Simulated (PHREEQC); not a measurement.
A made-up water analysis in mmol/kgw, 25 °C, pH 7.57:

```csv
constituent,mmol/kgw
Na,219
K,4.35
Ca,7.86
Mg,8.58
Cl,460
S(6),13.7
Alkalinity (meq/kgw),0.155
Sr,1.84
```

Valence states are taken as typed.

The numbers come from PHREEQC with the Pitzer model, pitzer.dat.

### Question
The ionic strength comes out as 0.406 mol/kgw. What activity coefficients do SO4-2, CO3-2, K+, Sr+2, Mg+2 get?

### Answer
SO4-2 0.13, CO3-2 0.13, K+ 0.67, Sr+2 0.30, Mg+2 0.32. Single-ion values are on the MacInnes scale.

This is a speciation only: nothing precipitates in the calculation. The solution is supersaturated, for example in Celestite, so a real one may precipitate; this is no full list.
